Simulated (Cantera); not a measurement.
What does this Cantera script print?

```python
import numpy as np
import cantera as ct

gas_names = """
    O2 S2
""".split()
cond_names = """
    Fe(c) FeO(s) FeS(L) Fe2O3(s) Fe3O4(s)
""".split()


def load(file, names, dense=False):
    # The tables refer to 1 bar. Condensed volumes are neglected.
    table = {s.name: s for s in ct.Species.list_from_file(file)}
    out = []
    for n in names:
        d = dict(table[n].input_data)
        d["thermo"] = dict(d["thermo"], **{"reference-pressure": 1e5})
        if dense:
            d["equation-of-state"] = {"model": "constant-volume", "density": "1e6 g/cm^3"}
        out.append(ct.Species.from_dict(d))
    return out


species = {s.name: s for s in load("nasa_gas.yaml", gas_names) + load("nasa_condensed.yaml", cond_names)}
T = 1600
g = {n: (s.thermo.h(T) - T * s.thermo.s(T)) / (ct.gas_constant * T * np.log(10)) for n, s in species.items()}
valid = cond_names  # the entries whose range holds T


def stable(la, lb):
    # potentials (over RT ln 10) of the two non-metals from log10 p(O2) and log10 p(S2) in bar
    mu = {}
    mu["O"] = (g["O2"] + la) / 2
    mu["S"] = (g["S2"] + lb) / 2
    cost = {}
    for n in valid:
        c = species[n].composition
        cost[n] = (g[n] - sum(c.get(e, 0) * m for e, m in mu.items())) / c["Fe"]
    return min(cost, key=cost.get)


results = []
for lb in [0, -1, -2, -3, -4, -5, -6, -7, -8, -9, -10, -11]:
    row = [stable(la, lb) for la in [-21, -19.7, -18.4, -17.1, -15.8, -14.5, -13.2, -11.9, -10.6, -9.4, -8.1, -6.8, -5.5, -4.2, -2.9, -1.6, -0.3, 1]]
    results.append(row)
    print(f"{lb:6.1f}  " + " ".join(f"{valid.index(n):x}" for n in row))
print("key: " + ", ".join(f"{i:x} {n}" for i, n in enumerate(valid)))
```

It prints:

```
   0.0  2 2 2 2 2 2 2 2 2 2 2 2 4 4 4 4 3 3
  -1.0  2 2 2 2 2 2 2 2 2 2 2 1 4 4 4 4 3 3
  -2.0  2 2 2 2 2 2 2 2 2 2 1 1 4 4 4 4 3 3
  -3.0  2 2 2 2 2 2 2 2 2 1 1 1 4 4 4 4 3 3
  -4.0  2 2 2 2 2 2 2 2 1 1 1 1 4 4 4 4 3 3
  -5.0  0 0 0 0 0 0 0 0 1 1 1 1 4 4 4 4 3 3
  -6.0  0 0 0 0 0 0 0 0 1 1 1 1 4 4 4 4 3 3
  -7.0  0 0 0 0 0 0 0 0 1 1 1 1 4 4 4 4 3 3
  -8.0  0 0 0 0 0 0 0 0 1 1 1 1 4 4 4 4 3 3
  -9.0  0 0 0 0 0 0 0 0 1 1 1 1 4 4 4 4 3 3
 -10.0  0 0 0 0 0 0 0 0 1 1 1 1 4 4 4 4 3 3
 -11.0  0 0 0 0 0 0 0 0 1 1 1 1 4 4 4 4 3 3
key: 0 Fe(c), 1 FeO(s), 2 FeS(L), 3 Fe2O3(s), 4 Fe3O4(s)
```

Standard-state values (1 bar) from the NASA 1993 polynomials, evaluated with Cantera. FeO, FeS: taken at fixed stoichiometry. Part of the grid cannot be reached: there another gas would pass 10 bar, or a non-metal would condense.
